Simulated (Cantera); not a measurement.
Input (Python, Cantera) and output of one run.

```python
import numpy as np
import cantera as ct

gas_names = """
    C3H8 CHCL3 TiCL3 C2H6
""".split()
cond_names = """
    TiCL4(L)
""".split()


# ... load() reads the species with a 1 bar reference pressure and builds the phases ...
species = {s.name: s for s in load("nasa_gas.yaml", gas_names) + load("nasa_condensed.yaml", cond_names)}
# Each term lists the table entries of one substance; the one whose range holds T is used.
reactions = {
    '6 TiCl4 + 4 C3H8(g) = 2 CHCl3(g) + 6 TiCl3(g) + 5 C2H6(g)':
        [(-6, ['TiCL4(L)']), (-4, ['C3H8']), (2, ['CHCL3']), (6, ['TiCL3']), (5, ['C2H6'])],
}


def pick(names, T):
    return next(species[n] for n in names if species[n].thermo.min_temp <= T <= species[n].thermo.max_temp)


results = []
for label, terms in reactions.items():
    print(label)
    print("     T/K   dH/kJ  dS/(J/K)   dG/kJ   log10 K")
    for T in [398, 423, 448, 473, 498, 523, 548]:
        used = [(nu, pick(names, T)) for nu, names in terms]
        dH = sum(nu * s.thermo.h(T) for nu, s in used) / 1e6
        dS = sum(nu * s.thermo.s(T) for nu, s in used) / 1e3
        dG = dH - T * dS / 1e3
        logK = -dG * 1e6 / (ct.gas_constant * T * np.log(10))
        results.append((label, T, dH, dS, dG, logK, [s.name for _, s in used]))
        print(f"{T:8g} {dH:8.1f} {dS:8.1f} {dG:8.1f} {logK:8.2f}")
```

Output:

```
6 TiCl4 + 4 C3H8(g) = 2 CHCl3(g) + 6 TiCl3(g) + 5 C2H6(g)
     T/K   dH/kJ  dS/(J/K)   dG/kJ   log10 K
     398   1350.8    950.4    972.6  -127.64
     423   1343.2    931.9    949.1  -117.20
     448   1335.8    914.7    926.0  -107.96
     473   1328.4    898.6    903.3   -99.76
     498   1321.1    883.5    881.1   -92.41
     523   1313.8    869.3    859.1   -85.81
     548   1306.6    855.8    837.6   -79.84
```

Cantera with NASA thermochemical tables; ideal gases at 1 bar, condensed phases pure. Condensed species are held in their standard states even where they would react or evaporate.
